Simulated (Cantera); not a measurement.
A Cantera script and what it prints.

```python
import numpy as np
import cantera as ct

gas_names = [...]  # 136 gases of nasa_gas.yaml made of C, H, N, O
cond_names = """
    C(gr) C6H6(L) C7H8(L) C8H18(L),n-octa H2O(s) H2O(L)
""".split()


# ... load() reads the species with a 1 bar reference pressure and builds the phases ...
atoms = {
    'CO': {'C': 1, 'O': 1},
    'NH3': {'N': 1, 'H': 3},
}
top_T = {'C(gr)': 4500}  # K; cautious upper limits of use, not melting points


# ... equilibrate(T, P, feed) seeds the gas with the atoms and calls Mixture.equilibrate('TP', solver="vcs", rtol=1e-11, max_steps=5000) ...
results = []
feed = {'CO': 1, 'NH3': 0.17}  # mol
T = 1700  # K
P = 700000  # Pa
mix = equilibrate(T, P, feed)
results.append((T, P, feed, dict(zip(mix.species_names, mix.species_moles))))
print(gas.report(threshold=0.0001))
for i in range(1, mix.n_phases):
    print(f"{mix.phase(i).name:16s} {mix.phase_moles(i):12.5e} mol")
```

Output:

```
       temperature   1700 K
          pressure   7e+05 Pa
           density   1.1435 kg/m^3
  mean mol. weight   23.09 kg/kmol
   phase of matter   gas

                          1 kg             1 kmol
                     ---------------   ---------------
          enthalpy       -1.6186e+06       -3.7373e+07  J
   internal energy       -2.2307e+06       -5.1507e+07  J
           entropy            9920.8        2.2907e+05  J/K
    Gibbs function       -1.8484e+07       -4.2679e+08  J
 heat capacity c_p            1525.2             35218  J/K
 heat capacity c_v            1165.1             26903  J/K

                      mass frac. Y      mole frac. X     chem. pot. / RT
                     ---------------   ---------------   ---------------
               CH4        0.00019085        0.00027468           -39.818
                CO           0.90455           0.74566           -33.329
               CO2         0.0010474        0.00054951           -64.228
               HCN        0.00046932        0.00040096           -25.387
                H2          0.016526           0.18927           -18.694
               H2O        0.00037193         0.0004767           -49.592
                N2          0.076806          0.063306           -27.219
     [ +129 minor]        3.7628e-05        5.7942e-05

C(gr)             4.11872e-04 mol
```

Equilibrium computed with Cantera from the NASA thermochemical tables; the gas is ideal and each condensed phase is pure.
